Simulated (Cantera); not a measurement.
What does this Cantera script print?

```python
import numpy as np
import cantera as ct

gas = ct.Solution("gri30.yaml")
gas.TPX = 425, 240000, {'C2H4': 1, 'O2': 2.31, 'N2': 7.85}
flame = ct.FreeFlame(gas, width=0.022)
flame.set_refine_criteria(ratio=3, slope=0.08, curve=0.16)
flame.transport_model = "unity-Lewis-number"
flame.solve(loglevel=0, auto=True)
z, T = flame.grid, flame.T
thick = (T[-1] - T[0]) / np.gradient(T, z).max()
show = ['C2H4', 'O2', 'NO2', 'CH2O', 'HO2', 'H2']
print(f"laminar burning velocity  {flame.velocity[0] * 100:.3f} cm/s")
print(f"burnt temperature         {T[-1]:.1f} K")
print(f"thermal thickness         {thick * 1e3:.4f} mm")
print(f"grid points               {len(z)}")
z0 = z[flame.heat_release_rate.argmax()]
print(f"{'z/mm':>9s}{'T/K':>9s}{'u/(m/s)':>9s}" + "".join(f"{s:>11s}" for s in show))
rows = []
for k in (-3, -2, -1.5, -1, -0.5, -0.25, 0, 0.25, 0.5, 1, 2, 4, 8):
    zz = z0 + k * thick
    rows.append([k * thick, np.interp(zz, z, T), np.interp(zz, z, flame.velocity),
                 *(np.interp(zz, z, flame.X[gas.species_index(s)]) for s in show)])
    print(f"{rows[-1][0] * 1e3:9.3f}{rows[-1][1]:9.1f}{rows[-1][2]:9.3f}" + "".join(f"{x:11.3e}" for x in rows[-1][3:]))
```

It prints:

```
laminar burning velocity  108.456 cm/s
burnt temperature         2497.2 K
thermal thickness         0.1063 mm
grid points               144
     z/mm      T/K  u/(m/s)       C2H4         O2        NO2       CH2O        HO2         H2
   -0.319    425.1    1.085  8.960e-02  2.070e-01  8.496e-10  2.672e-07  1.349e-07  1.433e-06
   -0.213    426.1    1.087  8.955e-02  2.069e-01  1.263e-08  3.974e-06  2.012e-06  2.137e-05
   -0.159    430.7    1.099  8.930e-02  2.064e-01  6.637e-08  2.094e-05  1.066e-05  1.130e-04
   -0.106    478.5    1.224  8.673e-02  2.018e-01  5.704e-07  1.918e-04  1.065e-04  1.065e-03
   -0.053    952.7    2.492  5.914e-02  1.525e-01  1.913e-06  1.610e-03  8.657e-04  1.146e-02
   -0.027   1454.0    3.915  2.777e-02  9.658e-02  3.599e-07  1.518e-03  6.757e-04  2.464e-02
    0.000   1867.3    5.159  5.909e-03  4.919e-02  2.723e-08  4.672e-04  1.325e-04  3.317e-02
    0.027   2086.8    5.816  4.789e-04  2.333e-02  8.259e-09  1.267e-04  2.121e-05  3.144e-02
    0.053   2165.4    6.036  1.875e-05  1.299e-02  9.296e-09  2.294e-05  7.537e-06  2.904e-02
    0.106   2220.2    6.170  2.028e-08  7.701e-03  1.083e-08  2.862e-07  4.292e-06  2.933e-02
    0.213   2281.4    6.311  1.563e-12  5.492e-03  1.135e-08  2.594e-09  3.004e-06  2.987e-02
    0.425   2351.0    6.468  4.973e-18  3.735e-03  1.232e-08  2.250e-09  1.960e-06  2.889e-02
    0.850   2415.6    6.611  3.092e-21  2.163e-03  1.352e-08  2.223e-09  1.107e-06  2.774e-02
```

Detailed kinetics in Cantera: GRI-Mech 3.0 (53 species, 325 reactions). GRI-Mech 3.0 was tuned for natural gas; its chemistry of ethylene as a main component is partial and can be far from experiment. Unity Lewis numbers drop preferential diffusion, which matters most where H2 and H carry the flame. Burning velocities carry a grid error of a few per cent, more on coarse grids.
